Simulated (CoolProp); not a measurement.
A single-stage vapour-compression cycle with the fluid: evaporating at 300.15 K (dew point), condensing at 364.15 K (bubble point), superheat 2 K, subcooling 8 K, compressor efficiency 0.85, no pressure losses. The same conditions are run with several fluids, on thermodynamics alone (safety and materials aside).

Model: reference Helmholtz-energy equation of state of each fluid (c-C4F8 (RC318): Platzer 1990; 1,2-dichloroethane: Thol 2015; cyclohexane: Zhou 2014; R236FA: Pan 2012; 1-butene: Lemmon 2005; n-hexane: Thol 2019), in CoolProp. The equations of Platzer and Polt are older, rougher fits.

Problem. Rank c-C4F8 (RC318), 1,2-dichloroethane, cyclohexane, R236FA, 1-butene, n-hexane by cooling COP, highest first.

Solution. 1,2-dichloroethane (3.52), cyclohexane (3.34), n-hexane (3.12), 1-butene (2.95), R236FA (2.55), c-C4F8 (RC318) (2.00)

| fluid | pressure ratio | discharge temperature (K) | refrigerating effect (kJ/kg) | volumetric capacity (kJ/m³) |
|---|---|---|---|---|
| c-C4F8 (RC318) | 5.12 | 364.1 | 37.6 | 1110 |
| 1,2-dichloroethane | 11.0 | 396.1 | 281 | 129 |
| cyclohexane | 9.60 | 364.1 | 282 | 135 |
| R236FA | 5.50 | 364.1 | 71.8 | 1390 |
| 1-butene | 4.75 | 367.1 | 221 | 1710 |
| n-hexane | 8.84 | 364.2 | 233 | 179 |

The compression ends wet for: c-C4F8 (RC318); cyclohexane; R236FA; n-hexane.
